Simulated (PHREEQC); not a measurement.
Predominance of As at 25 °C: total As 3e-05 mol/kgw, P 0.0012, in an inert sodium salt; pH is set by adding NaOH or an inert acid, and the ionic strength runs from 0.10 to 0.25 mol/kgw over the map. No CO2 enters from the air. The second axis is pe, inside the stability field of water, with full redox equilibrium. The run lets Arsenolite, As_native precipitate or redissolve, and no other solid.  Each point names the form that holds most of the As.

Computed with PHREEQC (ion-association model, wateq4f.dat).

**Question.** Which form predominates at each of these points? (1) pH 1, pe 12 (Eh 0.71 V); (2) pH 1, pe 4 (Eh 0.24 V); (3) pH 9, pe 9 (Eh 0.53 V); (4) pH 13, pe -4 (Eh -0.24 V); (5) pH 13, pe -3 (Eh -0.18 V); (6) pH 4, pe 7 (Eh 0.41 V).

**Answer.** (1) H3AsO4 (aq); (2) H3AsO3 (aq); (3) HAsO4-2; (4) AsO4-3; (5) AsO4-3; (6) H2AsO4-.

Phases and species missing from the database can't appear, and slow reactions may keep a real system off this map. H3PO4, which wateq4f.dat lacks, is added to it with the constant of phreeqc.dat.
